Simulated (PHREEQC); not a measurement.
NH3 is added in steps, without added water, to 1 kg of water holding 1.1 mmol/kgw HI, 66 mmol/kgw NaHSO4 and 0.95 mmol/kgw MgBr2, at 50 °C. O2 is buffered at 0.21 atm. No CO2 enters from the air. The run lets Brucite, Mirabilite, Epsomite precipitate or redissolve, and no other solid.

Base run: PHREEQC, ion-association model, wateq4f.dat. Each further column changes one thing. The table gives pH.

```tsv
NH3 added (mol)	base	NaHSO4 from 0.066 to 0.132 mol/kgw	HI from 0.0011 to 0.00011 mol/kgw	temperature from 50 to 5 °C	no solid may form
0	1.66	1.45	1.67	___	1.66
0.025	1.93	1.59	1.95	1.75	1.93
0.05	2.40	1.75	2.43	___	2.40
0.075	7.81	1.96	7.87	___	7.81
0.1	8.43	___	8.45	___	8.43
0.125	8.68	2.90	8.69	10.04	8.68
0.15	8.83	7.89	8.85	___	8.83
0.175	8.95	___	8.96	10.31	8.95
0.2	9.04	8.49	9.05	10.40	9.04
```

Task: What belongs in the gaps?

Result: 
- 0, temperature from 50 to 5 °C: 1.52
- 0.05, temperature from 50 to 5 °C: 2.17
- 0.075, temperature from 50 to 5 °C: 9.17
- 0.1, NaHSO4 from 0.066 to 0.132 mol/kgw: 2.25
- 0.1, temperature from 50 to 5 °C: 9.79
- 0.15, temperature from 50 to 5 °C: 10.20
- 0.175, NaHSO4 from 0.066 to 0.132 mol/kgw: 8.28

At this temperature some constants are extrapolated from 25 °C, and those without enthalpy data are left unchanged.
